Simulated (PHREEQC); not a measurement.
Part of a PHREEQC output (ion-association model, wateq4f.dat) (species under 1e-09 mol/kgw left out):

```
Initial solution 1.

-----------------------------Solution composition------------------------------

	Elements           Molality       Moles

	F                 4.300e-02   4.300e-02
	N(-3)             3.200e-02   3.200e-02
	Si                5.700e-06   5.700e-06

----------------------------Description of solution----------------------------

                                       pH  =   4.112      Charge balance
                                       pe  =   4.000
                        Activity of water  =   0.999
                 Ionic strength (mol/kgw)  =   3.209e-02
                       Mass of water (kg)  =   1.000e+00
                 Total alkalinity (eq/kg)  =  -1.100e-02
                       Temperature (°C)  =  85.00
                  Electrical balance (eq)  =  -2.341e-16
 Percent error, 100*(Cat-|An|)/(Cat+|An|)  =  -0.00
                               Iterations  =  17
                                  Total H  = 1.111514e+02
                                  Total O  = 5.550622e+01

----------------------------Distribution of species----------------------------

                                               Log       Log       Log    mole V
   Species          Molality    Activity  Molality  Activity     Gamma  cm³/mol

   H+              9.017e-05   7.729e-05    -4.045    -4.112    -0.067      0.00
   OH-             4.761e-09   3.911e-09    -8.322    -8.408    -0.085     (0)
   H2O             5.551e+01   9.987e-01     1.744    -0.001     0.000     18.60
F             4.300e-02
   F-              3.082e-02   2.532e-02    -1.511    -1.597    -0.085     (0)
   HF              9.593e-03   9.664e-03    -2.018    -2.015     0.003     (0)
   HF2-            1.256e-03   1.032e-03    -2.901    -2.986    -0.085     (0)
   H2F2            2.227e-05   2.244e-05    -4.652    -4.649     0.003     (0)
   SiF6-2          5.681e-06   2.734e-06    -5.246    -5.563    -0.318     (0)
N(-3)         3.200e-02
   NH4+            3.199e-02   2.647e-02    -1.495    -1.577    -0.082     (0)
   NH3             6.462e-06   6.462e-06    -5.190    -5.190     0.000     (0)
Si            5.700e-06
   SiF6-2          5.681e-06   2.734e-06    -5.246    -5.563    -0.318     (0)
   H4SiO4          1.885e-08   1.899e-08    -7.725    -7.722     0.003     (0)

------------------------------Saturation indices-------------------------------

  Phase               SI** log IAP   log K(358 K,   1 atm)

  Chalcedony       -4.75     -7.72   -2.97  SiO2
  Cristobalite     -4.81     -7.72   -2.91  SiO2
  H2(g)           -16.22    -19.59   -3.37  H2
  H2O(g)           -0.22     -0.00    0.22  H2O
  NH3(g)           -5.96     -5.19    0.77  NH3
  O2(g)           -33.97    -37.08   -3.11  O2
  Quartz           -4.48     -7.72   -3.24  SiO2
  Silicagel        -5.25     -7.72   -2.47  SiO2
  SiO2(a)          -5.42     -7.72   -2.30  SiO2

**For a gas, SI = log10(fugacity). Fugacity = pressure * phi / 1 atm.
  For ideal gases, phi = 1.
```

### Question
What share of the F does its main species hold, and what mean charge does dissolved F carry?

### Answer
F- holds 72 % of the F; over all its species the charge per F is -0.75.

This is a speciation only: nothing precipitates in the calculation. Complexes and solids missing from the database can't appear. At this temperature some constants are extrapolated from 25 °C, and those without enthalpy data are left unchanged. SiF6-2 is the database's only silicon fluoride. Rows of some solids may be left out of the saturation table. The pe isn't typed and stays at its default of 4, so the indices of metals, sulfur and redox gases mean little. Solids whose constants lack an enthalpy keep their 25 °C log K in the table.
